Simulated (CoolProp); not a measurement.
500 sccm (0 °C, 1 atm) of nitrogen bubbles through liquid acetone at 299 K and leaves saturated at a total pressure of 0.15 MPa (ideal gas phase). Each further row changes one setting.

Computed with CoolProp (reference Helmholtz-energy equation of state, Lemmon 2006). It is a short technical equation, of lower accuracy than the large ones.

```tsv
case	vapour pressure (kPa)	mole fraction of vapour	delivery (mg/min)	delivery (sccm)	change of delivery for a bath 1 K warmer (%)
as stated	31.9	?	?	135	5.6
bath temperature 304 K	39.3	?	460	?	?
total pressure 0.3 MPa	31.9	0.106	154	59.4	?
```

### Question
Complete the blanks.

### Answer

- as stated, mole fraction of vapour: 0.212
- as stated, delivery (mg/min): 350
- bath temperature 304 K, mole fraction of vapour: 0.262
- bath temperature 304 K, delivery (sccm): 178
- bath temperature 304 K, change of delivery for a bath 1 K warmer (%): 5.8
- total pressure 0.3 MPa, change of delivery for a bath 1 K warmer (%): 4.9
